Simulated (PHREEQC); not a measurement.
PHREEQC input (ion-association model, wateq4f.dat):

```
PHASES
  Fix_H+
    H+ = H+
    -log_k 0
SOLUTION 1
  temp 50
  units mol/kgw
  pH 7 charge
  Cl 0.03
  Na 0.03
END
SELECTED_OUTPUT 1
  -reset false
  -pH true
  -pe true
  -ionic_strength true
  -water true
  -totals Ba Cl Na S S(-2) S(6)
  -molalities H+ Ba+2 Cl- Na+ SO4-2 NaSO4- HSO4- H2S HS- S-2
    O2 BaOH+ OH- BaSO4
  -equilibrium_phases Barite Mirabilite
PRINT
  -reset false
USE solution 1
EQUILIBRIUM_PHASES 1
  Fix_H+ -3 HCl 10
    -force_equality true
  Barite 0 0.01
  Mirabilite 0 0
  O2(g) -0.68 10
END
# ... the last block is repeated for the other 12 points of pH, with NaOH or the acid as the point needs
```

Selected output (columns that matter, 13 of 13 rows; pH added in front):

```
pH	mu	Ba	Cl	Na	S	m_H+	m_Ba+2	m_Cl-	m_Na+	m_SO4-2	m_NaSO4-	m_HSO4-	m_OH-	Barite
3	0.03127	3.1222e-05	0.031156	0.03	3.1222e-05	0.0011529	3.1118e-05	0.031156	0.029998	2.6049e-05	2.2936e-06	2.7749e-06	6.3508e-11	0.0099688
3.75	0.030318	2.9831e-05	0.030205	0.03	2.9831e-05	0.00020473	2.9727e-05	0.030205	0.029998	2.6833e-05	2.3821e-06	5.1136e-07	3.5632e-10	0.0099702
4.5	0.030149	2.9579e-05	0.030036	0.03	2.9579e-05	3.6398e-05	2.9475e-05	0.030036	0.029998	2.6984e-05	2.399e-06	9.1545e-08	2.0029e-09	0.0099704
5.25	0.030119	2.9535e-05	0.030006	0.03	2.9535e-05	6.4722e-06	2.943e-05	0.030006	0.029998	2.7011e-05	2.402e-06	1.6299e-08	1.1262e-08	0.0099705
6	0.030114	2.9527e-05	0.030001	0.03	2.9527e-05	1.1509e-06	2.9422e-05	0.030001	0.029998	2.7016e-05	2.4026e-06	2.899e-09	6.3333e-08	0.0099705
6.75	0.030113	2.9525e-05	0.03	0.03	2.9525e-05	2.0467e-07	2.942e-05	0.03	0.029998	2.7017e-05	2.4027e-06	5.1554e-10	3.5615e-07	0.0099705
7.5	0.030115	2.9525e-05	0.03	0.030002	2.9525e-05	3.6396e-08	2.9421e-05	0.03	0.03	2.7018e-05	2.4029e-06	9.1679e-11	2.0028e-06	0.0099705
8.25	0.030124	2.9528e-05	0.03	0.030011	2.9528e-05	6.4723e-09	2.9423e-05	0.03	0.030009	2.702e-05	2.4036e-06	1.6303e-11	1.1263e-05	0.0099705
9	0.030176	2.9543e-05	0.03	0.030063	2.9543e-05	1.151e-09	2.9438e-05	0.03	0.030061	2.7031e-05	2.4076e-06	2.8994e-12	6.3342e-05	0.0099705
9.75	0.03047	2.9627e-05	0.03	0.030356	2.9627e-05	2.0478e-10	2.9519e-05	0.03	0.030354	2.7092e-05	2.4304e-06	5.1579e-13	0.00035645	0.0099704
10.5	0.032127	3.0095e-05	0.03	0.032012	3.0095e-05	3.6505e-11	2.9971e-05	0.03	0.03201	2.7432e-05	2.5588e-06	9.1921e-14	0.0020123	0.0099699
11.25	0.04167	3.2628e-05	0.03	0.041547	3.2628e-05	6.5725e-12	3.2413e-05	0.03	0.041543	2.9231e-05	3.2923e-06	1.6522e-14	0.011547	0.0099674
12	0.1005	4.4922e-05	0.03	0.10034	4.4922e-05	1.2216e-12	4.4126e-05	0.03	0.10033	3.717e-05	7.649e-06	3.0437e-15	0.070339	0.0099551
```

At this temperature some constants are extrapolated from 25 °C, and those without enthalpy data are left unchanged.
